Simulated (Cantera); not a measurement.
Input: 1 mol CHF₃, 0.012 mol F₂, held at 2877 °C and 1.00 bar.

Equilibrium computed with Cantera from the NASA thermochemical tables; the gas is ideal and each condensed phase is pure. Candidate condensed phases: C, C₆H₆, C₇H₈, C₈H₁₈; 95 gas species. Gases not in the tables: C₂F₆ and larger saturated fluorocarbons. Rates play no part.

Base state: HF 0.416, F 0.285, CF₂ 0.243, CF 0.0443, CF₃ 0.00518, CF₄ 0.00320, C₃ 0.00143, H 0.000702 (mole fractions); condensed: C(graphite).

**Question.** What changes in the equilibrium state with this change: pressure from 1.00 bar to 1.33 mbar?

**Answer.** 
```tsv
species	before	after
F	0.285	0.592
HF	0.416	0.161
H	0.000702	0.0983
CF₂	0.243	0.000496
C	0.000197	0.0526
C₂	0.000149	0.0142
C₃	0.00143	0.0481
CF	0.0443	0.0327
CF₄	0.00320	<1e-9
CF₃	0.00518	2.92e-8
C(graphite), mol	0.277	0
```
